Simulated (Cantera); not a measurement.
# Silicon carbide growth: Si(CH3)4 + CH4 + H2 + HCl

Feed: 1 mol Si(CH3)4, 0.14 mol CH4, 63 mol H2, 3.1 mol HCl.

Method: chemical equilibrium by Gibbs-energy minimisation in Cantera with the NASA 1993 tables (ideal gas, pure condensed phases). Candidate condensed phases: C, C6H6, C7H8, C8H18, Si, SiC; 109 gas species. The tables' values for SiCl3 are old estimates. Equilibrium is a limit: real reactors are often held back by kinetics, nucleation or transport.

Stable condensed phases:

```
T in K \ P in Pa
            100    220    460   1000   2200   4600  10000  22000  46000 100000
   2348       A      A      A      A      A      B      B      B      B      B
   2248       A      A      A      B      B      B      B      B      B      B
   2148       A      B      B      B      B      B      B      B      B      B
   2048       B      B      B      B      B      B      B      B      B      B
   1948       B      B      B      B      B      B      B      B      B      B
   1848       B      B      B      B      B      B      B      B      B      B
   1748       B      B      B      B      B      B      B      B      B      B
   1648       B      B      B      B      B      B      B      B      B      B
   1548       B      B      B      B      B      B      B      B      B      B
```

A: C; B: C + SiC.
